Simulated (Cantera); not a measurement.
Charge: 1 mol SiC, a varied amount of H₂O, 2.2 mol H₂, 0.011 mol O₂, equilibrated at 240000 Pa.

Method: chemical equilibrium by Gibbs-energy minimisation in Cantera with the NASA 1993 tables (ideal gas, pure condensed phases). Candidate condensed phases: C, C₆H₆, C₇H₈, C₈H₁₈, H₂O, Si, SiC, SiO₂; 123 gas species. Mutual solubility and eutectic melting of coexisting phases are not modelled. The tables hold silica as quartz up to 1696 K and as liquid above; real silica turns to tridymite and cristobalite and melts near 1996 K. Gases not in the tables: Si(OH)₄. Kinetics and transport are ignored.

Stable condensed phases, one row left out:

```
T in K \ n(H₂O) in mol
         0.084  0.11  0.15   0.2  0.27  0.37  0.49  0.66
   1948      A     A     A     A     A     B     B     B
   1748      B     B     B     B     B     B     B     B
   1648      B     B     B     B     B     B     B     B
   1548      B     B     C     C     C     C     C     C
   1448      C     C     C     C     C     C     C     C
   1348      C     C     C     C     C     C     C     C
   1248      B     C     C     C     C     C     C     C
   1148      B     B     B     B     C     C     C     C
   1048      B     B     B     B     B     B     B     C
```

A: SiC; B: SiC + SiO₂; C: C + SiC + SiO₂.

**Question.** Give the row for 1848 K.

**Answer.** 0.084: SiC + SiO₂; 0.11: SiC + SiO₂; 0.15: SiC + SiO₂; 0.2: SiC + SiO₂; 0.27: SiC + SiO₂; 0.37: SiC + SiO₂; 0.49: SiC + SiO₂; 0.66: SiC + SiO₂.
